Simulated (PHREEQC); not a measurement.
Part of a PHREEQC output (ion-association model, wateq4f.dat) (species under 1e-09 mol/kgw left out):

```
Initial solution 1.

-----------------------------Solution composition------------------------------

	Elements           Molality       Moles

	Cl                9.900e-03   9.900e-03
	Fe(3)             3.300e-03   3.300e-03
	Se(4)             3.000e-03   3.000e-03

----------------------------Description of solution----------------------------

                                       pH  =   2.547      Charge balance
                                       pe  =   4.000
                        Activity of water  =   1.000
                 Ionic strength (mol/kgw)  =   1.757e-02
                       Mass of water (kg)  =   1.000e+00
                 Total alkalinity (eq/kg)  =  -1.260e-02
                       Temperature (°C)  =  20.00
                  Electrical balance (eq)  =  -2.540e-13
 Percent error, 100*(Cat-|An|)/(Cat+|An|)  =  -0.00
                               Iterations  =  12
                                  Total H  = 1.110223e+02
                                  Total O  = 5.551714e+01

----------------------------Distribution of species----------------------------

                                               Log       Log       Log    mole V
   Species          Molality    Activity  Molality  Activity     Gamma  cm³/mol

   H+              3.174e-03   2.840e-03    -2.498    -2.547    -0.048      0.00
   H2O             5.551e+01   9.997e-01     1.744    -0.000     0.000     18.05
Cl            9.900e-03
   Cl-             9.715e-03   8.502e-03    -2.013    -2.070    -0.058     (0)
   FeCl+2          1.739e-04   1.047e-04    -3.760    -3.980    -0.220     (0)
   FeCl2+          5.323e-06   4.673e-06    -5.274    -5.330    -0.057     (0)
   FeCl3           3.957e-09   3.973e-09    -8.403    -8.401     0.002     (0)
Fe(3)         3.300e-03
   FeOH+2          1.341e-03   8.073e-04    -2.873    -3.093    -0.220     (0)
   Fe+3            1.301e-03   4.792e-04    -2.886    -3.319    -0.434     (0)
   FeCl+2          1.739e-04   1.047e-04    -3.760    -3.980    -0.220     (0)
   Fe2(OH)2+4      1.737e-04   2.164e-05    -3.760    -4.665    -0.904     (0)
   Fe(OH)2+        8.791e-05   7.758e-05    -4.056    -4.110    -0.054     (0)
   Fe3(OH)4+5      1.452e-05   5.608e-07    -4.838    -6.251    -1.413     (0)
   FeCl2+          5.323e-06   4.673e-06    -5.274    -5.330    -0.057     (0)
   FeCl3           3.957e-09   3.973e-09    -8.403    -8.401     0.002     (0)
   Fe(OH)3         2.807e-09   2.818e-09    -8.552    -8.550     0.002     (0)
Se(4)         3.000e-03
   H2SeO3          1.748e-03   1.755e-03    -2.757    -2.756     0.002     (0)
   HSeO3-          1.252e-03   1.099e-03    -2.902    -2.959    -0.057     (0)
   SeO3-2          2.059e-09   1.224e-09    -8.686    -8.912    -0.226     (0)

------------------------------Saturation indices-------------------------------

  Phase               SI** log IAP   log K(293 K,   1 atm)

  Fe(OH)2.7Cl.3     5.97      2.93   -3.04  Fe(OH)2.7Cl0.3
  Fe(OH)3(a)       -0.57      4.32    4.89  Fe(OH)3
  Fe2(SeO3)3        2.05    -33.38  -35.43  Fe2(SeO3)3
  Goethite          5.14      4.32   -0.82  FeOOH
  H2(g)           -13.09    -16.22   -3.13  H2
  H2O(g)           -1.64     -0.00    1.64  H2O
  Hematite         12.26      8.64   -3.62  Fe2O3
  Maghemite         2.25      8.64    6.39  Fe2O3
  O2(g)           -58.72    -61.58   -2.85  O2
  SeO2             -5.63    -14.01   -8.38  SeO2

**For a gas, SI = log10(fugacity). Fugacity = pressure * phi / 1 atm.
  For ideal gases, phi = 1.
```

Q: What share of the Se does its main species hold, and what mean charge does dissolved Se carry?

A: H2SeO3 holds 58 % of the Se; over all its species the charge per Se is -0.42.

This is a speciation only: nothing precipitates in the calculation. Examples of supersaturated solids here: Fe2(SeO3)3, Hematite (slow to form). Others may be too. Rows of some solids may be left out of the saturation table. The pe isn't typed and stays at its default of 4, so the indices of metals, sulfur and redox gases mean little.
